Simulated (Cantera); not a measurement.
A freely propagating, adiabatic, planar premixed flame of 8.93 % C₂H₄, 19.1 % O₂, 72.0 % N₂, unburnt at 350 K and 1.00 atm; mixture-averaged transport, grid criteria slope 0.08 and curve 0.16, no radiation.

Model: GRI-Mech 3.0 (53 species, 325 reactions), integrated in Cantera. GRI-Mech 3.0 was tuned for natural gas; its chemistry of ethylene as a main component is partial and can be far from experiment. Burning velocities carry a grid error of a few per cent, more on coarse grids.

**Question.** Predict: laminar burning velocity; thermal thickness; peak x(H₂); peak x(C₂H₆); peak x(CH₄).

**Answer.** 
| Quantity | Value |
|---|---|
| laminar burning velocity | 104 cm/s |
| thermal thickness | 0.236 mm |
| peak x(H₂) | 0.0410 |
| peak x(C₂H₆) | 0.000513 |
| peak x(CH₄) | 0.00234 |
